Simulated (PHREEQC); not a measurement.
PHREEQC input (ion-association model, wateq4f.dat):

```
SOLUTION 1
  temp 25
  units mmol/kgw
  pH 7 charge
  S(6) 22.5
  Al 15
  Cl 5.158
  Cu(2) 0.079
  C(4) 0.056
  Na 5.056
END
```

Output:

```
Initial solution 1.

-----------------------------Solution composition------------------------------

	Elements           Molality       Moles

	Al                1.500e-02   1.500e-02
	C(4)              5.600e-05   5.600e-05
	Cl                5.158e-03   5.158e-03
	Cu(2)             7.900e-05   7.900e-05
	Na                5.056e-03   5.056e-03
	S(6)              2.250e-02   2.250e-02

----------------------------Description of solution----------------------------

                                       pH  =   4.097      Charge balance
                                       pe  =   4.000
                        Activity of water  =   0.999
                 Ionic strength (mol/kgw)  =   4.054e-02
                       Mass of water (kg)  =   1.000e+00
                 Total alkalinity (eq/kg)  =   5.600e-05
                       Total CO2 (mol/kg)  =   5.600e-05
                       Temperature (°C)  =  25.00
                  Electrical balance (eq)  =  -2.610e-14
 Percent error, 100*(Cat-|An|)/(Cat+|An|)  =  -0.00
                               Iterations  =  12
                                  Total H  = 1.110128e+02
                                  Total O  = 5.559652e+01

----------------------------Distribution of species----------------------------

                                               Log       Log       Log    mole V
   Species          Molality    Activity  Molality  Activity     Gamma  cm³/mol

   H+              9.272e-05   7.995e-05    -4.033    -4.097    -0.064      0.00
   OH-             1.516e-10   1.251e-10    -9.819    -9.903    -0.083     (0)
   H2O             5.551e+01   9.994e-01     1.744    -0.000     0.000     18.07
Al            1.500e-02
   AlSO4+          1.082e-02   9.014e-03    -1.966    -2.045    -0.079     (0)
   Al+3            2.562e-03   6.749e-04    -2.591    -3.171    -0.579     (0)
   Al(SO4)2-       1.444e-03   1.204e-03    -2.840    -2.919    -0.079     (0)
   AlOH+2          1.683e-04   8.381e-05    -3.774    -4.077    -0.303     (0)
   Al(OH)2+        9.775e-06   8.212e-06    -5.010    -5.086    -0.076     (0)
   AlHSO4+2        1.326e-07   6.389e-08    -6.877    -7.195    -0.317     (0)
   Al(OH)3         1.499e-08   1.513e-08    -7.824    -7.820     0.004     (0)
   Al(OH)4-        4.276e-10   3.564e-10    -9.369    -9.448    -0.079     (0)
C(4)          5.600e-05
   CO2             5.562e-05   5.614e-05    -4.255    -4.251     0.004     (0)
   HCO3-           3.716e-07   3.122e-07    -6.430    -6.506    -0.076     (0)
   CuHCO3+         5.230e-09   4.357e-09    -8.282    -8.361    -0.079     (0)
   NaHCO3          7.193e-10   7.261e-10    -9.143    -9.139     0.004     (0)
   CuCO3           2.713e-11   2.739e-11   -10.566   -10.562     0.004     (0)
   CO3-2           3.676e-13   1.831e-13   -12.435   -12.737    -0.303     (0)
   NaCO3-          1.679e-14   1.410e-14   -13.775   -13.851    -0.076     (0)
   Cu(CO3)2-2      1.310e-20   6.314e-21   -19.883   -20.200    -0.317     (0)
Cl            5.158e-03
   Cl-             5.158e-03   4.263e-03    -2.288    -2.370    -0.083     (0)
   CuCl+           3.852e-07   3.195e-07    -6.414    -6.496    -0.081     (0)
   CuCl2           7.246e-10   7.314e-10    -9.140    -9.136     0.004     (0)
   CuCl3-          1.334e-14   1.106e-14   -13.875   -13.956    -0.081     (0)
   CuCl4-2         4.810e-19   2.363e-19   -18.318   -18.627    -0.309     (0)
Cu(2)         7.900e-05
   Cu+2            5.481e-05   2.785e-05    -4.261    -4.555    -0.294     (0)
   CuSO4           2.379e-05   2.401e-05    -4.624    -4.620     0.004     (0)
   CuCl+           3.852e-07   3.195e-07    -6.414    -6.496    -0.081     (0)
   CuHCO3+         5.230e-09   4.357e-09    -8.282    -8.361    -0.079     (0)
   CuOH+           4.197e-09   3.482e-09    -8.377    -8.458    -0.081     (0)
   CuCl2           7.246e-10   7.314e-10    -9.140    -9.136     0.004     (0)
   Cu(OH)2         9.009e-11   9.093e-11   -10.045   -10.041     0.004     (0)
   CuCO3           2.713e-11   2.739e-11   -10.566   -10.562     0.004     (0)
   Cu2(OH)2+2      1.101e-11   5.304e-12   -10.958   -11.275    -0.317     (0)
   CuCl3-          1.334e-14   1.106e-14   -13.875   -13.956    -0.081     (0)
   CuCl4-2         4.810e-19   2.363e-19   -18.318   -18.627    -0.309     (0)
   Cu(OH)3-        8.222e-20   6.850e-20   -19.085   -19.164    -0.079     (0)
   Cu(CO3)2-2      1.310e-20   6.314e-21   -19.883   -20.200    -0.317     (0)
   Cu(OH)4-2       3.546e-28   1.709e-28   -27.450   -27.767    -0.317     (0)
H(0)          8.965e-20
   H2              4.483e-20   4.525e-20   -19.348   -19.344     0.004     (0)
Na            5.056e-03
   Na+             4.952e-03   4.136e-03    -2.305    -2.383    -0.078     (0)
   NaSO4-          1.042e-04   8.754e-05    -3.982    -4.058    -0.076     (0)
   NaHCO3          7.193e-10   7.261e-10    -9.143    -9.139     0.004     (0)
   NaCO3-          1.679e-14   1.410e-14   -13.775   -13.851    -0.076     (0)
O(0)          0.000e+00
   O2              0.000e+00   0.000e+00   -53.696   -53.692     0.004     (0)
S(6)          2.250e-02
   AlSO4+          1.082e-02   9.014e-03    -1.966    -2.045    -0.079     (0)
   SO4-2           8.629e-03   4.223e-03    -2.064    -2.374    -0.310     (0)
   Al(SO4)2-       1.444e-03   1.204e-03    -2.840    -2.919    -0.079     (0)
   NaSO4-          1.042e-04   8.754e-05    -3.982    -4.058    -0.076     (0)
   HSO4-           3.939e-05   3.282e-05    -4.405    -4.484    -0.079     (0)
   CuSO4           2.379e-05   2.401e-05    -4.624    -4.620     0.004     (0)
   AlHSO4+2        1.326e-07   6.389e-08    -6.877    -7.195    -0.317     (0)

------------------------------Saturation indices-------------------------------

  Phase               SI** log IAP   log K(298 K,   1 atm)

  Al(OH)3(a)       -1.68      9.12   10.80  Al(OH)3
  Antlerite        -7.94      0.35    8.29  Cu3(OH)4SO4
  Atacamite        -6.53      0.81    7.34  Cu2(OH)3Cl
  Azurite         -14.04    -10.29    3.75  Cu3(OH)2(CO3)2
  Basaluminite      3.21     25.91   22.70  Al4(OH)10SO4
  Boehmite          0.54      9.12    8.58  AlOOH
  Brochantite     -11.35      3.99   15.34  Cu4(OH)6SO4
  Chalcanthite     -4.29     -6.93   -2.64  CuSO4:5H2O
  CO2(g)           -2.78     -4.25   -1.47  CO2
  Cu(OH)2          -5.00      3.64    8.64  Cu(OH)2
  CuCO3            -7.66    -17.29   -9.63  CuCO3
  CuOCuSO4        -14.82     -3.29   11.53  CuO:CuSO4
  CuSO4            -9.94     -6.93    3.01  CuSO4
  Diaspore          2.24      9.12    6.88  AlOOH
  Gibbsite          1.01      9.12    8.11  Al(OH)3
  H2(g)           -16.19    -19.34   -3.15  H2
  H2O(g)           -1.51     -0.00    1.51  H2O
  Halite           -6.34     -4.75    1.58  NaCl
  Jurbanite         1.78     -1.45   -3.23  AlOHSO4
  Langite         -12.80      3.99   16.79  Cu4(OH)6SO4:H2O
  Malachite        -8.47     -3.32    5.15  Cu2(OH)2CO3
  Melanothallite  -13.03     -9.30    3.73  CuCl2
  Mirabilite       -6.03     -7.14   -1.11  Na2SO4:10H2O
  Nahcolite        -8.34     -8.89   -0.55  NaHCO3
  Natron          -16.20    -17.51   -1.31  Na2CO3:10H2O
  O2(g)           -50.80    -53.69   -2.89  O2
  Tenorite         -3.98      3.64    7.62  CuO
  Thenardite       -6.96     -7.14   -0.18  Na2SO4
  Thermonatrite   -17.63    -17.50    0.12  Na2CO3:H2O
  Trona           -25.60    -26.39   -0.80  NaHCO3:Na2CO3:2H2O

**For a gas, SI = log10(fugacity). Fugacity = pressure * phi / 1 atm.
  For ideal gases, phi = 1.
```

Precipitation was switched off in this run. The solution is supersaturated, for example in Basaluminite, Gibbsite (slow to form), so a real one may precipitate; this is no full list. Rows of some solids may be left out of the saturation table. The pe isn't typed and stays at its default of 4, so the indices of metals, sulfur and redox gases mean little.
